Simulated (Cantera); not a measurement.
A Cantera script and what it prints.

```python
import numpy as np
import cantera as ct

gas_names = """
    NO
""".split()
cond_names = """
    V2O5(s) V2O5(L) VN(s) VO(s) VO(L)
""".split()


def load(file, names, dense=False):
    # The tables refer to 1 bar. Condensed volumes are neglected.
    table = {s.name: s for s in ct.Species.list_from_file(file)}
    out = []
    for n in names:
        d = dict(table[n].input_data)
        d["thermo"] = dict(d["thermo"], **{"reference-pressure": 1e5})
        if dense:
            d["equation-of-state"] = {"model": "constant-volume", "density": "1e6 g/cm^3"}
        out.append(ct.Species.from_dict(d))
    return out


species = {s.name: s for s in load("nasa_gas.yaml", gas_names) + load("nasa_condensed.yaml", cond_names)}
# Each term lists the table entries of one substance; the one whose range holds T is used.
reactions = {
    '2 V2O5 + 3 VN = 7 VO + 3 NO(g)':
        [(-2, ['V2O5(s)', 'V2O5(L)']), (-3, ['VN(s)']), (7, ['VO(s)', 'VO(L)']), (3, ['NO'])],
}


def pick(names, T):
    return next(species[n] for n in names if species[n].thermo.min_temp <= T <= species[n].thermo.max_temp)


results = []
for label, terms in reactions.items():
    print(label)
    print("     T/K   dH/kJ  dS/(J/K)   dG/kJ   log10 K")
    for T in [300, 823, 923, 1023, 1123, 1223, 1323, 1423]:
        used = [(nu, pick(names, T)) for nu, names in terms]
        dH = sum(nu * s.thermo.h(T) for nu, s in used) / 1e6
        dS = sum(nu * s.thermo.s(T) for nu, s in used) / 1e3
        dG = dH - T * dS / 1e3
        logK = -dG * 1e6 / (ct.gas_constant * T * np.log(10))
        results.append((label, T, dH, dS, dG, logK, [s.name for _, s in used]))
        print(f"{T:8g} {dH:8.1f} {dS:8.1f} {dG:8.1f} {logK:8.2f}")
```

Output:

```
2 V2O5 + 3 VN = 7 VO + 3 NO(g)
     T/K   dH/kJ  dS/(J/K)   dG/kJ   log10 K
     300   1004.1    532.9    844.2  -146.98
     823   1001.8    531.8    564.1   -35.80
     923   1001.0    530.9    511.0   -28.92
    1023    870.4    392.4    468.9   -23.94
    1123    869.3    391.4    429.7   -19.99
    1223    869.1    391.3    390.6   -16.68
    1323    869.9    391.9    351.4   -13.88
    1423    871.4    393.0    312.2   -11.46
```

Cantera with NASA thermochemical tables; ideal gases at 1 bar, condensed phases pure. VN, VO: taken at fixed stoichiometry. Condensed species are held in their standard states even where they would react or evaporate.
